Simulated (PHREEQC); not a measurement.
Part of a PHREEQC output (ion-association model, phreeqc.dat) (species under 1e-09 mol/kgw left out):

```
Initial solution 1.

-----------------------------Solution composition------------------------------

	Elements           Molality       Moles

	C(4)              2.300e-02   2.300e-02
	N(-3)             2.300e-02   2.300e-02

----------------------------Description of solution----------------------------

                                       pH  =   7.771      Charge balance
                                       pe  =   4.000
    Specific Conductance (µS/cm,  25°C)  = 2404
                        Density (g/cm³)  =   0.99785
                               Volume (L)  =   1.00396
                        Activity of water  =   0.999
                 Ionic strength (mol/kgw)  =   2.245e-02
                       Mass of water (kg)  =   1.000e+00
                 Total alkalinity (eq/kg)  =   2.300e-02
                       Total CO2 (mol/kg)  =   2.300e-02
                       Temperature (°C)  =  25.00
                  Electrical balance (eq)  =   7.053e-17
 Percent error, 100*(Cat-|An|)/(Cat+|An|)  =   0.00
                               Iterations  =   5
                                  Total H  = 1.111260e+02
                                  Total O  = 5.557448e+01

----------------------------Distribution of species----------------------------

                                               Log       Log       Log    mole V
   Species          Molality    Activity  Molality  Activity     Gamma  cm³/mol

   OH-             6.928e-07   5.962e-07    -6.159    -6.225    -0.065     -3.97
   H+              1.916e-08   1.696e-08    -7.718    -7.771    -0.053      0.00
   H2O             5.551e+01   9.992e-01     1.744    -0.000     0.000     18.07
C(4)          2.300e-02
   HCO3-           2.217e-02   1.930e-02    -1.654    -1.715    -0.060     24.84
   CO2             7.327e-04   7.365e-04    -3.135    -3.133     0.002     34.43
   CO3-2           9.303e-05   5.335e-05    -4.031    -4.273    -0.242     -4.82
   (CO2)2          9.904e-09   9.956e-09    -8.004    -8.002     0.002     68.87
N(-3)         2.300e-02
   NH4+            2.236e-02   1.912e-02    -1.651    -1.719    -0.068     18.06
   NH3             6.390e-04   6.423e-04    -3.195    -3.192     0.002     24.42

------------------------------Saturation indices-------------------------------

  Phase               SI** log IAP   log K(298 K,   1 atm)

  CO2(g)           -1.66     -3.13   -1.47  CO2
  H2(g)           -23.59    -26.69   -3.10  H2
  H2O(g)           -1.50     -0.00    1.50  H2O
  NH3(g)           -4.99     -3.19    1.80  NH3
  O2(g)           -36.11    -39.00   -2.89  O2

**For a gas, SI = log10(fugacity). Fugacity = pressure * phi / 1 atm.
  For ideal gases, phi = 1.
```

Question: What share of the N does its main species hold, and what mean charge does dissolved N carry?

Answer: NH4+ holds 97 % of the N; over all its species the charge per N is 0.97.

No solid was allowed to form. Complexes and solids missing from the database can't appear. Carbamate, which ammonia and carbonate form, is missing from the database. Rows of some solids may be left out of the saturation table. The pe isn't typed and stays at its default of 4, so the indices of metals, sulfur and redox gases mean little.
